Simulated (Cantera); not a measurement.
# Premixed flame

A freely propagating, adiabatic, planar premixed flame of 6.97 % C2H6, 19.6 % O2, 73.5 % N2, equivalence ratio 1.2, unburnt at 648 K and 6.10 bar; mixture-averaged transport, grid criteria slope 0.08 and curve 0.16, no radiation.

Computed with Cantera and GRI-Mech 3.0 (53 species, 325 reactions). Burning velocities carry a grid error of a few per cent, more on coarse grids.

```json
[
 {"z (mm)": "-0.189", "T (K)": "649", "u (m/s)": "1.02", "x C2H6": "0.0695", "x O2": "0.195", "x OH": "<1e-8", "x CO": "2.28e-5", "x C2H2": "2.85e-7", "x NO": "<1e-8"},
 {"z (mm)": "-0.126", "T (K)": "652", "u (m/s)": "1.03", "x C2H6": "0.0692", "x O2": "0.194", "x OH": "<1e-8", "x CO": "0.000158", "x C2H2": "2.43e-6", "x NO": "1.36e-8"},
 {"z (mm)": "-0.0944", "T (K)": "666", "u (m/s)": "1.05", "x C2H6": "0.0687", "x O2": "0.192", "x OH": "<1e-8", "x CO": "0.000667", "x C2H2": "1.25e-5", "x NO": "6.17e-8"},
 {"z (mm)": "-0.0629", "T (K)": "746", "u (m/s)": "1.20", "x C2H6": "0.0658", "x O2": "0.183", "x OH": "1.08e-8", "x CO": "0.00397", "x C2H2": "9.94e-5", "x NO": "4.84e-7"},
 {"z (mm)": "-0.0315", "T (K)": "1161", "u (m/s)": "1.92", "x C2H6": "0.0438", "x O2": "0.139", "x OH": "1.62e-5", "x CO": "0.0242", "x C2H2": "0.000842", "x NO": "6.48e-6"},
 {"z (mm)": "-0.0157", "T (K)": "1572", "u (m/s)": "2.67", "x C2H6": "0.0166", "x O2": "0.0928", "x OH": "0.000213", "x CO": "0.0489", "x C2H2": "0.00202", "x NO": "1.74e-5"},
 {"z (mm)": "0", "T (K)": "1955", "u (m/s)": "3.38", "x C2H6": "0.000960", "x O2": "0.0457", "x OH": "0.00155", "x CO": "0.0744", "x C2H2": "0.00306", "x NO": "3.48e-5"},
 {"z (mm)": "0.0157", "T (K)": "2150", "u (m/s)": "3.73", "x C2H6": "4.86e-6", "x O2": "0.0187", "x OH": "0.00401", "x CO": "0.0810", "x C2H2": "0.00113", "x NO": "6.15e-5"},
 {"z (mm)": "0.0315", "T (K)": "2219", "u (m/s)": "3.83", "x C2H6": "2.23e-8", "x O2": "0.00815", "x OH": "0.00546", "x CO": "0.0763", "x C2H2": "0.000158", "x NO": "8.61e-5"},
 {"z (mm)": "0.0629", "T (K)": "2272", "u (m/s)": "3.91", "x C2H6": "<1e-8", "x O2": "0.00295", "x OH": "0.00564", "x CO": "0.0685", "x C2H2": "2.45e-6", "x NO": "0.000110"},
 {"z (mm)": "0.126", "T (K)": "2320", "u (m/s)": "3.97", "x C2H6": "<1e-8", "x O2": "0.00139", "x OH": "0.00456", "x CO": "0.0651", "x C2H2": "<1e-8", "x NO": "0.000123"},
 {"z (mm)": "0.252", "T (K)": "2361", "u (m/s)": "4.04", "x C2H6": "<1e-8", "x O2": "0.000631", "x OH": "0.00319", "x CO": "0.0645", "x C2H2": "<1e-8", "x NO": "0.000131"},
 {"z (mm)": "0.504", "T (K)": "2386", "u (m/s)": "4.07", "x C2H6": "<1e-8", "x O2": "0.000246", "x OH": "0.00204", "x CO": "0.0644", "x C2H2": "<1e-8", "x NO": "0.000137"}
]
```
x: mole fraction of selected species; z is measured from the peak of heat release.

```
Quantity                      Value
------------------------  ---------
laminar burning velocity   102 cm/s
thermal thickness         0.0629 mm
peak x(OH)                  0.00579
peak x(CO)                   0.0812
peak x(C2H2)                0.00311
grid points                     149
```
